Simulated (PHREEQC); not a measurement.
Na3PO4 is added in steps, without added water, to 1 kg of water holding 2.5 mmol/kgw NH4HF2 and 0.27 mmol/kgw H2SiF6, at 25 °C. Oxygen is held at 0.21 atm. CO2 from the air is kept out. Only these solids could form: SiO2(a).

Base run: PHREEQC, ion-association model, wateq4f.dat. Each further column changes one thing. The table gives pH.

| Na3PO4 added (mol) | base | H2SiF6 left out | temperature from 25 to 20 °C | NH4HF2 replaced by NH4F at the same molality | no solid may form |
|---|---|---|---|---|---|
| 0 | 3.20 | 3.33 | 3.17 | 3.63 | 3.20 |
| 0.0004125 | 3.40 | 3.57 | 3.38 | 3.98 | 3.40 |
| 0.001238 | 3.94 | 5.27 | 3.95 | 7.39 | 3.94 |
| 0.00165 | 4.26 | 7.04 | 4.27 | 8.12 | 4.26 |
| 0.002063 | 5.42 | 7.58 | 5.41 | 8.65 | 5.42 |
| 0.002887 | 7.17 | 8.64 | 7.19 | 9.26 | 7.17 |
| 0.0033 | 7.50 | 8.99 | 7.52 | 9.51 | 7.50 |
| 0.003713 | 7.85 | 9.27 | 7.88 | 9.78 | 7.85 |
| 0.004537 | 8.69 | 9.84 | 8.81 | 10.40 | 8.69 |
| 0.00495 | 9.00 | 10.19 | 9.14 | 10.65 | 9.00 |
| 0.005363 | 9.26 | 10.50 | 9.40 | 10.82 | 9.26 |
| 0.006188 | 9.76 | 10.87 | 9.90 | 11.04 | 9.76 |
| 0.0066 | 10.04 | 10.98 | 10.18 | 11.11 | 10.04 |

H3PO4, which wateq4f.dat lacks, is added to it with the constant of phreeqc.dat. SiF6-2 is the database's only silicon fluoride.
